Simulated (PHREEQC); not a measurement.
0.92 g of hydrous ferric oxide (600 m²/g; 0.2 weak and 0.005 strong sites per Fe, Dzombak-Morel constants, diffuse double layer) in 1 kg of water with 0.005 mol/kgw of an inert sodium salt and 0.00011 mol/kgw Na2HAsO4, at 25 °C; the pH is set by adding NaOH or the inert anion's acid. O2 is buffered at 0.21 atm. No CO2 enters from the air. No solid was allowed to form.

Base run: PHREEQC, ion-association model, wateq4f.dat. Each further column changes one thing. The table gives surface potential ψ (mV).

```json
[
 {"pH": "3", "base": "208", "background salt from 0.005 to 0.0005 mol/kgw": "…", "oxide from 0.92 to 4.6 g/kgw": "203", "0.00021 mol/kgw NaAsO2 added": "203"},
 {"pH": "4", "base": "187", "background salt from 0.005 to 0.0005 mol/kgw": "203", "oxide from 0.92 to 4.6 g/kgw": "187", "0.00021 mol/kgw NaAsO2 added": "184"},
 {"pH": "5.5", "base": "126", "background salt from 0.005 to 0.0005 mol/kgw": "132", "oxide from 0.92 to 4.6 g/kgw": "133", "0.00021 mol/kgw NaAsO2 added": "123"},
 {"pH": "6.5", "base": "74", "background salt from 0.005 to 0.0005 mol/kgw": "…", "oxide from 0.92 to 4.6 g/kgw": "…", "0.00021 mol/kgw NaAsO2 added": "72"},
 {"pH": "7.5", "base": "19", "background salt from 0.005 to 0.0005 mol/kgw": "19", "oxide from 0.92 to 4.6 g/kgw": "…", "0.00021 mol/kgw NaAsO2 added": "17"},
 {"pH": "8.5", "base": "-38", "background salt from 0.005 to 0.0005 mol/kgw": "-39", "oxide from 0.92 to 4.6 g/kgw": "…", "0.00021 mol/kgw NaAsO2 added": "-39"},
 {"pH": "10", "base": "-112", "background salt from 0.005 to 0.0005 mol/kgw": "-117", "oxide from 0.92 to 4.6 g/kgw": "…", "0.00021 mol/kgw NaAsO2 added": "-112"},
 {"pH": "11", "base": "-149", "background salt from 0.005 to 0.0005 mol/kgw": "-156", "oxide from 0.92 to 4.6 g/kgw": "-147", "0.00021 mol/kgw NaAsO2 added": "-147"}
]
```

Q: Complete the blanks.

A: 
- 3, background salt from 0.005 to 0.0005 mol/kgw: 227
- 6.5, background salt from 0.005 to 0.0005 mol/kgw: 77
- 6.5, oxide from 0.92 to 4.6 g/kgw: 85
- 7.5, oxide from 0.92 to 4.6 g/kgw: 31
- 8.5, oxide from 0.92 to 4.6 g/kgw: -25
- 10, oxide from 0.92 to 4.6 g/kgw: -105

The oxide is taken as insoluble; below pH 4 it would dissolve.
